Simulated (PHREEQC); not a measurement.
Synthetic water in mg/L, 25 °C, pH 2.99, pe 10.4:

| constituent | mg/L |
|---|---|
| Na | 209 |
| K | 11.3 |
| Ca | 12.6 |
| Mg | 1.54 |
| Cl | 43.4 |
| S(6) as SO4 | 534 |
| Br | 0.652 |
| Zn | 0.108 |
| Cu(2) | 3.55 |
| Ba | 0.782 |

Valence states are taken as typed.

Model: ion-association model, phreeqc.dat, run in PHREEQC.

Precipitation was switched off in this run.

Task: Order these Zn species by the share of Zn that they hold, largest first: ZnSO4, Zn(SO4)2-2, ZnCl+, Zn+2.

Result: Zn+2 (69 %), ZnSO4 (29 %), Zn(SO4)2-2 (1.2 %), ZnCl+ (0.14 %)

The pH is 2.99 and the ionic strength 0.0166 mol/kgw. The solution is supersaturated, for example in Barite, so a real one may precipitate; this is no full list.
